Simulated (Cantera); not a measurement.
What does this Cantera script print?

```python
import numpy as np
import cantera as ct

gas_names = [...]  # 50 gases of nasa_gas.yaml made of C, N, O, Ti
cond_names = """
    C(gr) Ti(a) Ti(b) Ti(L) TiC(s) TiC(L) TiN(s) TiN(L) TiO(a) TiO(b) TiO(L) TiO2(ru) TiO2(L) Ti2O3(a)
    Ti2O3(b) Ti2O3(L) Ti3O5(a) Ti3O5(b) Ti3O5(L) Ti4O7(s) Ti4O7(L)
""".split()


# ... load() reads the species with a 1 bar reference pressure and builds the phases ...
atoms = {
    'TiC': {'Ti': 1, 'C': 1},
    'N2': {'N': 2},
    'O2': {'O': 2},
}
top_T = {'C(gr)': 4500}  # K; cautious upper limits of use, not melting points


# ... equilibrate(T, P, feed) seeds the gas with the atoms and calls Mixture.equilibrate('TP', solver="vcs", rtol=1e-11, max_steps=5000) ...
results = []
feed = {'TiC': 1, 'N2': 0.48, 'O2': 0.00025}  # mol
P = 101325  # Pa
for T in [2000, 2250, 2500, 2750, 3000, 3250, 3500, 3750, 4000, 4250, 4500, 4750, 5000]:
    mix = equilibrate(T, P, feed)
    results.append((T, P, feed, dict(zip(mix.species_names, mix.species_moles))))

top = {s: max(r[3][s] / sum(r[3][g] for g in gas_names) for r in results) for s in gas_names}
cols = sorted((s for s in top if top[s] > 1e-06), key=lambda s: -top[s])[:5]
seen = [c for c in cond_names if any(r[3].get(c, 0) > 1e-12 for r in results)]
print("log10 of partial pressures in bar; condensed amounts in mol")
print(f"{'T/K':>10s}" + "".join(f"{s[:9]:>10s}" for s in cols + seen))
for T, P, feed, n in results:
    ng = sum(n[g] for g in gas_names)
    print(f"{T:10.4g}" + "".join(f"{np.log10(max(n[s] / ng * P / 1e5, 1e-99)):10.3f}" for s in cols)
          + "".join(f"{n.get(c, 0):10.4g}" for c in seen))
```

Result:

```
log10 of partial pressures in bar; condensed amounts in mol
       T/K        N2        Ti         C        C3        CN    TiC(s)    TiC(L)    TiN(s)
      2000     0.005    -8.898   -10.737   -11.218    -6.466    0.9995         0 0.0005008
      2250     0.005    -6.619    -9.072   -10.088    -5.621    0.9995         0 0.0005018
      2500     0.005    -4.808    -7.738    -9.182    -4.944    0.9995         0 0.0004989
      2750     0.005    -3.335    -6.645    -8.439    -4.387    0.9995         0 0.0003011
      3000     0.004    -2.778    -5.071    -5.833    -3.261    0.9992         0         0
      3250     0.001    -2.215    -3.836    -3.920    -2.405    0.9971         0         0
      3500    -0.013    -1.629    -2.953    -2.811    -1.852         0    0.9884         0
      3750    -0.060    -1.082    -2.240    -2.008    -1.442         0    0.9551         0
      4000    -0.226    -0.584    -1.638    -1.369    -1.165         0    0.8009         0
      4250    -0.676    -0.287    -1.180    -1.028    -1.147         0         0         0
      4500    -0.710    -0.309    -0.929    -1.194    -1.103         0         0         0
      4750    -0.743    -0.336    -0.741    -1.451    -1.100         0         0         0
      5000    -0.771    -0.363    -0.614    -1.809    -1.138         0         0         0
```

Cantera equilibrium calculation (NASA polynomials, part measured and part estimated; ideal gas, pure solids and liquids). Mutual solubility and eutectic melting of coexisting phases are not modelled. TiN, TiC: taken at fixed stoichiometry. Condensed phases not in the tables: solid solutions among these carbides, nitrides and lower oxides.
